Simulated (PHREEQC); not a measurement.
PHREEQC input (ion-association model, phreeqc.dat):

```
SOLUTION 1
  temp 25
  units mol/kgw
  pH 7 charge
  Cl 0.00196
  Ca 0.00098
  S(6) 0.0038
  Mg 0.0038
END
```

Output (species under 1e-12 mol/kgw left out):

```
Initial solution 1.

-----------------------------Solution composition------------------------------

	Elements           Molality       Moles

	Ca                9.800e-04   9.800e-04
	Cl                1.960e-03   1.960e-03
	Mg                3.800e-03   3.800e-03
	S(6)              3.800e-03   3.800e-03

----------------------------Description of solution----------------------------

                                       pH  =   6.915      Charge balance
                                       pe  =   4.000
    Specific Conductance (µS/cm,  25°C)  = 877
                        Density (g/cm³)  =   0.99760
                               Volume (L)  =   1.00297
                        Activity of water  =   1.000
                 Ionic strength (mol/kgw)  =   1.433e-02
                       Mass of water (kg)  =   1.000e+00
                 Total alkalinity (eq/kg)  =   9.024e-18
                       Temperature (°C)  =  25.00
                  Electrical balance (eq)  =   1.409e-13
 Percent error, 100*(Cat-|An|)/(Cat+|An|)  =   0.00
                               Iterations  =   4
                                  Total H  = 1.110124e+02
                                  Total O  = 5.552142e+01

----------------------------Distribution of species----------------------------

                                               Log       Log       Log    mole V
   Species          Molality    Activity  Molality  Activity     Gamma  cm³/mol

   H+              1.349e-07   1.216e-07    -6.870    -6.915    -0.045      0.00
   OH-             9.420e-08   8.325e-08    -7.026    -7.080    -0.054     -4.01
   H2O             5.551e+01   9.998e-01     1.744    -0.000     0.000     18.07
Ca            9.800e-04
   Ca+2            8.181e-04   5.142e-04    -3.087    -3.289    -0.202    -17.87
   CaSO4           1.619e-04   1.625e-04    -3.791    -3.789     0.001      7.50
   CaOH+           7.917e-10   7.018e-10    -9.101    -9.154    -0.052     (0)
   CaHSO4+         1.464e-10   1.298e-10    -9.834    -9.887    -0.052     (0)
Cl            1.960e-03
   Cl-             1.960e-03   1.734e-03    -2.708    -2.761    -0.053     18.16
Mg            3.800e-03
   Mg+2            3.008e-03   1.907e-03    -2.522    -2.720    -0.198    -21.56
   MgSO4           7.918e-04   7.944e-04    -3.101    -3.100     0.001      5.84
   MgOH+           6.370e-08   5.696e-08    -7.196    -7.244    -0.049     (0)
S(6)          3.800e-03
   SO4-2           2.846e-03   1.777e-03    -2.546    -2.750    -0.205     14.84
   MgSO4           7.918e-04   7.944e-04    -3.101    -3.100     0.001      5.84
   CaSO4           1.619e-04   1.625e-04    -3.791    -3.789     0.001      7.50
   HSO4-           2.369e-08   2.100e-08    -7.625    -7.678    -0.052     40.36
   CaHSO4+         1.464e-10   1.298e-10    -9.834    -9.887    -0.052     (0)

------------------------------Saturation indices-------------------------------

  Phase               SI** log IAP   log K(298 K,   1 atm)

  Gypsum           -1.46     -6.04   -4.58  CaSO4:2H2O
  H2(g)           -21.88    -24.98   -3.10  H2
  H2O(g)           -1.50     -0.00    1.50  H2O
  O2(g)           -39.53    -42.42   -2.89  O2

**For a gas, SI = log10(fugacity). Fugacity = pressure * phi / 1 atm.
  For ideal gases, phi = 1.
```

This is a speciation only: nothing precipitates in the calculation. Rows of some solids may be left out of the saturation table. The pe isn't typed and stays at its default of 4, so the indices of metals, sulfur and redox gases mean little.
